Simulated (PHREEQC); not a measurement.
PHREEQC input (ion-association model, phreeqc.dat):

```
SOLUTION 1
  temp 25
  units mol/kgw
  pH 7 charge
  Cl 0.11
  S(6) 0.0006
  Zn 0.0006
  Cu(2) 0.016
END
```

Output (species under 1e-08 mol/kgw left out):

```
Initial solution 1.

-----------------------------Solution composition------------------------------

	Elements           Molality       Moles

	Cl                1.100e-01   1.100e-01
	Cu(2)             1.600e-02   1.600e-02
	S(6)              6.000e-04   6.000e-04
	Zn                6.000e-04   6.000e-04

----------------------------Description of solution----------------------------

                                       pH  =   1.198      Charge balance
                                       pe  =   4.000
    Specific Conductance (µS/cm,  25°C)  = 30171
                        Density (g/cm³)  =   1.00050
                               Volume (L)  =   1.00459
                        Activity of water  =   0.997
                 Ionic strength (mol/kgw)  =   1.240e-01
                       Mass of water (kg)  =   1.000e+00
                 Total alkalinity (eq/kg)  =  -7.800e-02
                       Temperature (°C)  =  25.00
                  Electrical balance (eq)  =  -3.567e-17
 Percent error, 100*(Cat-|An|)/(Cat+|An|)  =  -0.00
                               Iterations  =   8
                                  Total H  = 1.110904e+02
                                  Total O  = 5.550862e+01

----------------------------Distribution of species----------------------------

                                               Log       Log       Log    mole V
   Species          Molality    Activity  Molality  Activity     Gamma  cm³/mol

   H+              7.760e-02   6.337e-02    -1.110    -1.198    -0.088      0.00
   H2O             5.551e+01   9.965e-01     1.744    -0.002     0.000     18.07
Cl            1.100e-01
   Cl-             1.083e-01   8.131e-02    -0.965    -1.090    -0.124     18.37
   CuCl+           1.567e-03   1.181e-03    -2.805    -2.928    -0.123      1.00
   ZnCl+           5.488e-05   4.137e-05    -4.261    -4.383    -0.123    -14.14
   CuCl2           5.013e-05   5.158e-05    -4.300    -4.288     0.012     31.02
   ZnCl2           3.423e-06   3.522e-06    -5.466    -5.453     0.012    102.03
   ZnCl3-          4.263e-07   3.213e-07    -6.370    -6.493    -0.123     16.33
   ZnCl4-2         3.734e-08   1.309e-08    -7.428    -7.883    -0.455    146.77
   CuCl3-          1.974e-08   1.488e-08    -7.705    -7.827    -0.123     (0)
Cu(2)         1.600e-02
   Cu+2            1.433e-02   5.397e-03    -1.844    -2.268    -0.424    -25.90
   CuCl+           1.567e-03   1.181e-03    -2.805    -2.928    -0.123      1.00
   CuSO4           5.352e-05   5.507e-05    -4.271    -4.259     0.012     13.09
   CuCl2           5.013e-05   5.158e-05    -4.300    -4.288     0.012     31.02
   CuCl3-          1.974e-08   1.488e-08    -7.705    -7.827    -0.123     (0)
S(6)          6.000e-04
   HSO4-           4.002e-04   3.079e-04    -3.398    -3.512    -0.114     40.57
   SO4-2           1.442e-04   4.997e-05    -3.841    -4.301    -0.460     15.72
   CuSO4           5.352e-05   5.507e-05    -4.271    -4.259     0.012     13.09
   ZnSO4           2.152e-06   2.215e-06    -5.667    -5.655     0.012     21.71
Zn            6.000e-04
   Zn+2            5.391e-04   1.890e-04    -3.268    -3.723    -0.455    -24.62
   ZnCl+           5.488e-05   4.137e-05    -4.261    -4.383    -0.123    -14.14
   ZnCl2           3.423e-06   3.522e-06    -5.466    -5.453     0.012    102.03
   ZnSO4           2.152e-06   2.215e-06    -5.667    -5.655     0.012     21.71
   ZnCl3-          4.263e-07   3.213e-07    -6.370    -6.493    -0.123     16.33
   ZnCl4-2         3.734e-08   1.309e-08    -7.428    -7.883    -0.455    146.77

------------------------------Saturation indices-------------------------------

  Phase               SI** log IAP   log K(298 K,   1 atm)

  H2(g)           -10.45    -13.55   -3.10  H2
  H2O(g)           -1.50     -0.00    1.50  H2O
  O2(g)           -62.40    -65.29   -2.89  O2
  Zn(OH)2(e)      -12.83     -1.33   11.50  Zn(OH)2

**For a gas, SI = log10(fugacity). Fugacity = pressure * phi / 1 atm.
  For ideal gases, phi = 1.
```

This is a speciation only: nothing precipitates in the calculation. Rows of some solids may be left out of the saturation table. The pe isn't typed and stays at its default of 4, so the indices of metals, sulfur and redox gases mean little.
